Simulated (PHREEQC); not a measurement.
Predominance of Mn at 25 °C: total Mn 3e-06 mol/kgw, in an inert sodium salt; pH is set by adding NaOH or an inert acid, and the ionic strength runs from 0.10 to 0.24 mol/kgw over the map. No CO2 enters from the air. The second axis is pe, inside the stability field of water, with full redox equilibrium. Solids allowed: Pyrochroite, Pyrolusite, Manganite, Hausmannite, Bixbyite. Others were left out.  Each point names the form that holds most of the Mn.

Computed with PHREEQC (ion-association model, wateq4f.dat).

**Question.** At pe = 10, how does the predominant form change with pH (grid from 1 to 10, step 1)?

**Answer.** Mn+2 at pH 1 to 6; Pyrolusite (solid) at pH 7 to 10.

**Question.** At pe = 2, how does the predominant form change with pH (grid from 1 to 13, step 1)?

**Answer.** Mn+2 at pH 1 to 9; Hausmannite (solid) at pH 10 to 12; Bixbyite (solid) at pH 13.

Phases and species missing from the database can't appear, and slow reactions may keep a real system off this map.
